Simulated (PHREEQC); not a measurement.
PHREEQC input (ion-association model, phreeqc.dat):

```
SOLUTION 1
  temp 25
  units mmol/kgw
  pH 7 charge
END
USE solution 1
INCREMENTAL_REACTIONS true
KINETICS 1
  Quartz
    -formula SiO2
    -m0 0.081
    -parms 5.7 1
  -steps 4.375e+07 4.375e+07 4.37e+07 4.38e+07 4.38e+07 4.37e+07 4.37e+07 4.38e+07 4.38e+07 4.37e+07 4.37e+07 4.38e+07 4.38e+07 4.37e+07 4.37e+07 4.38e+07
  -cvode true
EQUILIBRIUM_PHASES 1
  O2(g) -0.68 10
SELECTED_OUTPUT 1
  -reset false
  -pH true
  -pe true
  -ionic_strength true
  -water true
  -kinetic_reactants Quartz
  -totals Si
  -molalities H+ H4SiO4 OH- O2 H3SiO4- H2SiO4-2
  -saturation_indices Quartz Chalcedony
PRINT
  -reset false
END
```

Selected output (columns that matter, 16 of 16 rows; time (s) added in front):

```
time (s)	pH	mu	Si	m_H+	m_H4SiO4	m_OH-	si_Quartz	si_Chalcedony	k_Quartz	dk_Quartz
4.375e+07	6.9961	1.0094e-07	4.093e-07	1.0094e-07	4.087e-07	1.0035e-07	-2.4082	-2.8372	0.081	-4.093e-07
8.75e+07	6.9948	1.0124e-07	8.1699e-07	1.0124e-07	8.158e-07	1.0005e-07	-2.108	-2.5371	0.080999	-4.0769e-07
1.312e+08	6.9935	1.0154e-07	1.2226e-06	1.0153e-07	1.2208e-06	9.976e-08	-1.9329	-2.362	0.080999	-4.0563e-07
1.75e+08	6.9923	1.0183e-07	1.6276e-06	1.0183e-07	1.6252e-06	9.9473e-08	-1.8087	-2.2377	0.080998	-4.0497e-07
2.188e+08	6.9911	1.0212e-07	2.031e-06	1.0212e-07	2.028e-06	9.9189e-08	-1.7125	-2.1416	0.080998	-4.0338e-07
2.625e+08	6.9898	1.0241e-07	2.4319e-06	1.0241e-07	2.4284e-06	9.8909e-08	-1.6343	-2.0633	0.080998	-4.0089e-07
3.062e+08	6.9886	1.0269e-07	2.8312e-06	1.027e-07	2.8271e-06	9.8633e-08	-1.5682	-1.9973	0.080997	-3.9932e-07
3.5e+08	6.9874	1.0298e-07	3.2299e-06	1.0298e-07	3.2252e-06	9.836e-08	-1.511	-1.9401	0.080997	-3.9867e-07
3.938e+08	6.9862	1.0327e-07	3.627e-06	1.0326e-07	3.6218e-06	9.8089e-08	-1.4607	-1.8897	0.080996	-3.9711e-07
4.375e+08	6.985	1.0355e-07	4.0216e-06	1.0355e-07	4.0159e-06	9.7823e-08	-1.4158	-1.8449	0.080996	-3.9465e-07
4.812e+08	6.9839	1.0383e-07	4.4147e-06	1.0383e-07	4.4085e-06	9.756e-08	-1.3753	-1.8044	0.080996	-3.9311e-07
5.25e+08	6.9827	1.041e-07	4.8072e-06	1.041e-07	4.8004e-06	9.7299e-08	-1.3383	-1.7674	0.080995	-3.9246e-07
5.688e+08	6.9816	1.0438e-07	5.1981e-06	1.0438e-07	5.1908e-06	9.7042e-08	-1.3044	-1.7334	0.080995	-3.9093e-07
6.125e+08	6.9804	1.0465e-07	5.5866e-06	1.0465e-07	5.5787e-06	9.6788e-08	-1.2731	-1.7021	0.080994	-3.8851e-07
6.562e+08	6.9793	1.0493e-07	5.9736e-06	1.0493e-07	5.9652e-06	9.6537e-08	-1.244	-1.673	0.080994	-3.8699e-07
7e+08	6.9782	1.052e-07	6.36e-06	1.052e-07	6.351e-06	9.6288e-08	-1.2167	-1.6458	0.080994	-3.8635e-07
```

Species that the database lacks are ignored.
